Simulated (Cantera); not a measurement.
What does this Cantera script print?

```python
import numpy as np
import cantera as ct

gas_names = """
    N2 NH3 Cs N2O
""".split()
cond_names = """
    CsOH(a) CsOH(b) CsOH(c) CsOH(L)
""".split()


def load(file, names, dense=False):
    # The tables refer to 1 bar. Condensed volumes are neglected.
    table = {s.name: s for s in ct.Species.list_from_file(file)}
    out = []
    for n in names:
        d = dict(table[n].input_data)
        d["thermo"] = dict(d["thermo"], **{"reference-pressure": 1e5})
        if dense:
            d["equation-of-state"] = {"model": "constant-volume", "density": "1e6 g/cm^3"}
        out.append(ct.Species.from_dict(d))
    return out


species = {s.name: s for s in load("nasa_gas.yaml", gas_names) + load("nasa_condensed.yaml", cond_names)}
# Each term lists the table entries of one substance; the one whose range holds T is used.
reactions = {
    '7 N2(g) + 6 CsOH = 2 NH3(g) + 6 Cs(g) + 6 N2O(g)':
        [(-7, ['N2']), (-6, ['CsOH(a)', 'CsOH(b)', 'CsOH(c)', 'CsOH(L)']), (2, ['NH3']), (6, ['Cs']), (6, ['N2O'])],
}


def pick(names, T):
    return next(species[n] for n in names if species[n].thermo.min_temp <= T <= species[n].thermo.max_temp)


results = []
for label, terms in reactions.items():
    print(label)
    print("     T/K   dH/kJ  dS/(J/K)   dG/kJ   log10 K")
    for T in [548, 648, 748, 848, 948, 1048, 1148, 1248, 1348, 1448, 1548]:
        used = [(nu, pick(names, T)) for nu, names in terms]
        dH = sum(nu * s.thermo.h(T) for nu, s in used) / 1e6
        dS = sum(nu * s.thermo.s(T) for nu, s in used) / 1e3
        dG = dH - T * dS / 1e3
        logK = -dG * 1e6 / (ct.gas_constant * T * np.log(10))
        results.append((label, T, dH, dS, dG, logK, [s.name for _, s in used]))
        print(f"{T:8g} {dH:8.1f} {dS:8.1f} {dG:8.1f} {logK:8.2f}")
```

It prints:

```
7 N2(g) + 6 CsOH = 2 NH3(g) + 6 Cs(g) + 6 N2O(g)
     T/K   dH/kJ  dS/(J/K)   dG/kJ   log10 K
     548   3262.5    611.3   2927.5  -279.04
     648   3215.2    531.2   2870.9  -231.42
     748   3197.2    505.4   2819.2  -196.86
     848   3180.4    484.3   2769.7  -170.60
     948   3164.5    466.6   2722.2  -149.99
    1048   3149.5    451.5   2676.3  -133.39
    1148   3135.1    438.4   2631.8  -119.75
    1248   3121.1    426.7   2588.6  -108.34
    1348   3107.7    416.4   2546.4   -98.67
    1448   3094.8    407.1   2505.3   -90.37
    1548   3082.3    398.8   2465.0   -83.17
```

Source: NASA polynomial tables (part measured, part estimated), evaluated in Cantera. Condensed species are held in their standard states even where they would react or evaporate.
